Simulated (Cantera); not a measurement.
Input (Python, Cantera) and output of one run.

```python
import numpy as np
import cantera as ct

gas_names = """
    NF3 HF NH3
""".split()
cond_names = """
    K(cr) K(L) KHF2(a) KHF2(b) KHF2(L)
""".split()


# ... load() reads the species with a 1 bar reference pressure and builds the phases ...
species = {s.name: s for s in load("nasa_gas.yaml", gas_names) + load("nasa_condensed.yaml", cond_names)}
# Each term lists the table entries of one substance; the one whose range holds T is used.
reactions = {
    'NF3(g) + 6 K + 9 HF(g) = NH3(g) + 6 KHF2':
        [(-1, ['NF3']), (-6, ['K(cr)', 'K(L)']), (-9, ['HF']), (1, ['NH3']), (6, ['KHF2(a)', 'KHF2(b)', 'KHF2(L)'])],
}


def pick(names, T):
    return next(species[n] for n in names if species[n].thermo.min_temp <= T <= species[n].thermo.max_temp)


results = []
for label, terms in reactions.items():
    print(label)
    print("     T/K   dH/kJ  dS/(J/K)   dG/kJ   log10 K")
    for T in [350, 500, 650, 800, 950, 1100, 1250, 1400]:
        used = [(nu, pick(names, T)) for nu, names in terms]
        dH = sum(nu * s.thermo.h(T) for nu, s in used) / 1e6
        dS = sum(nu * s.thermo.s(T) for nu, s in used) / 1e3
        dG = dH - T * dS / 1e3
        logK = -dG * 1e6 / (ct.gas_constant * T * np.log(10))
        results.append((label, T, dH, dS, dG, logK, [s.name for _, s in used]))
        print(f"{T:8g} {dH:8.1f} {dS:8.1f} {dG:8.1f} {logK:8.2f}")
```

It prints:

```
NF3(g) + 6 K + 9 HF(g) = NH3(g) + 6 KHF2
     T/K   dH/kJ  dS/(J/K)   dG/kJ   log10 K
     350  -3062.3  -1434.7  -2560.1   382.07
     500  -2985.5  -1270.1  -2350.5   245.55
     650  -2922.7  -1152.2  -2173.8   174.68
     800  -2899.1  -1119.6  -2003.5   130.81
     950  -2876.1  -1093.1  -1837.6   101.04
    1100  -2854.2  -1071.8  -1675.3    79.55
    1250  -2834.4  -1054.9  -1515.8    63.34
    1400  -2817.3  -1041.9  -1358.6    50.69
```

Cantera with NASA thermochemical tables; ideal gases at 1 bar, condensed phases pure. Condensed species are held in their standard states even where they would react or evaporate.
